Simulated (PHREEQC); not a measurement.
Make-up at 90 °C: 0.022 mol HF, 3.3e-05 mol (CH3)4NF and 0.028 mol H3PO4 per kg of water. Closed to the air; pH follows from the charge balance.

Model: ion-association model, wateq4f.dat, run in PHREEQC.

```
quantity                    before    after
------------------------  --------  -------
pH                            2.07     2.83
ionic strength (mol/kgw)   0.00951   0.0237
H3PO4 (mol/kgw)             0.0190  0.00723
H2PO4- (mol/kgw)           0.00896   0.0208
F- (mol/kgw)              0.000509  0.00275
H2F2 (mol/kgw)             8.78e-5  6.82e-5
```

Question: Name the change that produced these shifts.
A. HF replaced by NH4F at the same molality
B. H3PO4 from 0.028 to 0.0028 mol/kgw
C. 0.0021 mol/kgw KOH added
D. 0.0019 mol/kgw NH3 added

Answer: A, HF replaced by NH4F at the same molality

Precipitation was switched off in this run. (CH3)4N+ isn't in the database: it is added as a free cation with an ion size of 4 Å. H3PO4, which wateq4f.dat lacks, is added to it with the constant of phreeqc.dat. At this temperature some constants are extrapolated from 25 °C, and those without enthalpy data are left unchanged.
